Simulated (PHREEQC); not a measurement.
# Silver or lead bath: an equilibrium model

A solution holds 0.00018 mol/kgw PbCl2 and 0.093 mol/kgw KNO3, at 25 °C. Closed to the air; pH follows from the charge balance.

The numbers come from PHREEQC with the ion-association model, wateq4f.dat.

Q: Give the saturation index SI = log(IAP/K) of Pb(OH)2 (Pb(OH)2), Litharge (PbO), before anything precipitates. Which could form?

A: Pb(OH)2 -0.47; Litharge -5.04. All of them are undersaturated. (pH 6.01.)
